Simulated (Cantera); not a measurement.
A closed system holds: 1 mol HMDSO, 0.58 mol O2, 23 mol N2.

Method: chemical equilibrium by Gibbs-energy minimisation in Cantera with the NASA 1993 tables (ideal gas, pure condensed phases). Candidate condensed phases: C, C6H6, C7H8, C8H18, H2O, Si, SiC, SiO2, Si2N2O, Si3N4; 151 gas species. The feed counts by its element totals alone. N2 is the only nitrogen source here; it is nearly inert below about 1500 K, so the nitride shown seldom forms there in practice. Mutual solubility and eutectic melting of coexisting phases are not modelled. The tables hold silica as quartz up to 1696 K and as liquid above; real silica turns to tridymite and cristobalite and melts near 1996 K. Equilibrium is a limit: real reactors are often held back by kinetics, nucleation or transport.

Stable condensed phases, one row left out:

```
T in K \ P in Pa
              5     15     45    140    410   1200   3700  11000  33000 100000
   1925       A      A      A      A      A      A      A      A      A      A
   1850       A      A      A      A      A      A      A      A      A      A
   1775       A      A      A      A      A      A      A      A      A      B
   1700       A      A      A      A      A      A      A      A      B      B
   1625       A      A      A      A      A      A      A      B      B      B
   1550       A      A      A      A      A      A      B      B      B      B
   1475       A      A      A      A      A      B      B      B      B      B
   1400       A      A      A      C      B      B      B      B      B      B
   1325       A      A      B      B      B      B      B      B      B      B
   1175       B      B      B      B      B      B      B      D      D      D
   1100       B      B      B      B      B      B      D      D      D      D
   1025       B      B      B      B      D      D      D      D      D      D
```

A: C + SiC; B: C + Si2N2O; C: C + SiC + Si2N2O; D: C + SiO2 + Si2N2O.

Q: Give the row for 1250 K.

A: 5: C + Si2N2O; 15: C + Si2N2O; 45: C + Si2N2O; 140: C + Si2N2O; 410: C + Si2N2O; 1200: C + Si2N2O; 3700: C + Si2N2O; 11000: C + Si2N2O; 33000: C + Si2N2O; 100000: C + SiO2 + Si2N2O.
